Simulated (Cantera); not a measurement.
## Premixed flame

A freely propagating, adiabatic, planar premixed flame of C2H6 : O2 : N2 = 1 : 3.54 : 11.3 (molar parts), equivalence ratio 0.99, unburnt at 548 K and 0.320 bar; mixture-averaged transport, grid criteria slope 0.08 and curve 0.16, no radiation.

Detailed kinetics in Cantera: GRI-Mech 3.0 (53 species, 325 reactions). Burning velocities carry a grid error of a few per cent, more on coarse grids.

```json
[
 {"z (mm)": "-2.15", "T (K)": "548", "u (m/s)": "1.67", "x C2H6": "0.0631", "x O2": "0.223", "x CH2CO": "<1e-8", "x C2H4": "1.58e-7", "x CH3": "<1e-8", "x H2": "0.000981"},
 {"z (mm)": "-1.43", "T (K)": "549", "u (m/s)": "1.68", "x C2H6": "0.0629", "x O2": "0.223", "x CH2CO": "4.93e-8", "x C2H4": "3.19e-6", "x CH3": "6.78e-8", "x H2": "0.00304"},
 {"z (mm)": "-1.07", "T (K)": "554", "u (m/s)": "1.70", "x C2H6": "0.0627", "x O2": "0.222", "x CH2CO": "3.85e-7", "x C2H4": "2.09e-5", "x CH3": "3.94e-7", "x H2": "0.00582"},
 {"z (mm)": "-0.715", "T (K)": "593", "u (m/s)": "1.84", "x C2H6": "0.0616", "x O2": "0.217", "x CH2CO": "7.03e-6", "x C2H4": "0.000254", "x CH3": "8.07e-6", "x H2": "0.0116"},
 {"z (mm)": "-0.358", "T (K)": "957", "u (m/s)": "3.05", "x C2H6": "0.0469", "x O2": "0.183", "x CH2CO": "0.000214", "x C2H4": "0.00313", "x CH3": "0.000879", "x H2": "0.0225"},
 {"z (mm)": "-0.179", "T (K)": "1389", "u (m/s)": "4.54", "x C2H6": "0.0215", "x O2": "0.139", "x CH2CO": "0.000744", "x C2H4": "0.00584", "x CH3": "0.00479", "x H2": "0.0282"},
 {"z (mm)": "0", "T (K)": "1799", "u (m/s)": "6.02", "x C2H6": "0.00189", "x O2": "0.0870", "x CH2CO": "0.000950", "x C2H4": "0.00322", "x CH3": "0.00398", "x H2": "0.0288"},
 {"z (mm)": "0.179", "T (K)": "1973", "u (m/s)": "6.64", "x C2H6": "1.46e-5", "x O2": "0.0547", "x CH2CO": "0.000281", "x C2H4": "0.000277", "x CH3": "0.000418", "x H2": "0.0228"},
 {"z (mm)": "0.358", "T (K)": "2012", "u (m/s)": "6.76", "x C2H6": "2.40e-8", "x O2": "0.0411", "x CH2CO": "2.89e-5", "x C2H4": "8.17e-6", "x CH3": "2.26e-5", "x H2": "0.0186"},
 {"z (mm)": "0.715", "T (K)": "2040", "u (m/s)": "6.81", "x C2H6": "<1e-8", "x O2": "0.0332", "x CH2CO": "1.38e-7", "x C2H4": "<1e-8", "x CH3": "8.14e-8", "x H2": "0.0175"},
 {"z (mm)": "1.43", "T (K)": "2073", "u (m/s)": "6.89", "x C2H6": "<1e-8", "x O2": "0.0300", "x CH2CO": "<1e-8", "x C2H4": "<1e-8", "x CH3": "<1e-8", "x H2": "0.0179"},
 {"z (mm)": "2.86", "T (K)": "2118", "u (m/s)": "7.01", "x C2H6": "<1e-8", "x O2": "0.0283", "x CH2CO": "<1e-8", "x C2H4": "<1e-8", "x CH3": "<1e-8", "x H2": "0.0173"},
 {"z (mm)": "5.72", "T (K)": "2182", "u (m/s)": "7.19", "x C2H6": "<1e-8", "x O2": "0.0264", "x CH2CO": "<1e-8", "x C2H4": "<1e-8", "x CH3": "<1e-8", "x H2": "0.0158"}
]
```
x: mole fraction of selected species; z is measured from the peak of heat release.

```json
{
 "laminar_burning_velocity": "167 cm/s",
 "thermal_thickness": "0.715 mm",
 "peak x(CH2CO)": "0.00103",
 "peak x(C2H4)": "0.00596",
 "peak x(CH3)": "0.00590",
 "peak x(H2)": "0.0296"
}
```
